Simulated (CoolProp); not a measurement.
A single-stage vapour-compression cycle with the fluid: evaporating at 291.15 K (dew point), condensing at 354.15 K (bubble point), superheat 0 K, subcooling 5 K, compressor efficiency 0.7, no pressure losses. The same conditions are run with several fluids, on thermodynamics alone (safety and materials aside).

The numbers come from the reference Helmholtz-energy equation of state of each fluid (cyclopropane: Polt 1992; R134a: Tillner-Roth 1994; cis-2-butene: Lemmon 2005; R1234ze(E): Thol 2016; R1336mzz(E): Akasaka 2023; R245ca: Zhou 2016) in CoolProp. The equations of Platzer and Polt are older, rougher fits.

```csv
fluid,cooling COP,pressure ratio,discharge temperature (K),refrigerating effect (kJ/kg),volumetric capacity (kJ/m³)
cyclopropane,2.40,4.32,384.3,270,3170
R134a,2.03,5.01,370.3,94.3,2460
cis-2-butene,2.51,5.61,370.3,263,1090
R1234ze(E),2.03,5.11,361.7,86.1,1830
R1336mzz(E),2.08,6.48,354.1,73.6,801
R245ca,2.41,7.72,355.5,126,546
```

The compression ends wet for: R1336mzz(E).
